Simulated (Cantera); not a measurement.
A closed system holds: 1 mol Ti, 7.4 mol O2, 1.8 mol N2, 0.26 mol H2O, at 1427 °C and 13.0 mbar.

Equilibrium computed with Cantera from the NASA thermochemical tables; the gas is ideal and each condensed phase is pure. Candidate condensed phases: H2O, Ti, TiN, TiO, TiO2, Ti2O3, Ti3O5, Ti4O7; 27 gas species. Kinetics and transport are ignored.

Base state: O2 0.754, N2 0.211, H2O 0.0303, NO 0.00285, OH 0.000816, O 0.000341 (mole fractions); condensed: TiO2(rutile).

What changes in the equilibrium state with this change: O2 from 7.4 to 0.11 mol?


| species | before | after |
|---|---|---|
| N2 | 0.211 | 0.849 |
| H2 | 6.15e-6 | 0.151 |
| H | 3.20e-6 | 0.000502 |
| O2 | 0.754 | <1e-9 |
| H2O | 0.0303 | 9.33e-5 |
| NO | 0.00285 | <1e-9 |
| O | 0.000341 | <1e-9 |
| OH | 0.000816 | 1.61e-8 |
| TiO2(rutile), mol | 1.00 | 0 |
| TiN(s), mol | 0 | 0.680 |
| Ti2O3(s), mol | 0 | 0.160 |
Mutual solubility and eutectic melting of coexisting phases are not modelled. TiN: taken at fixed stoichiometry.
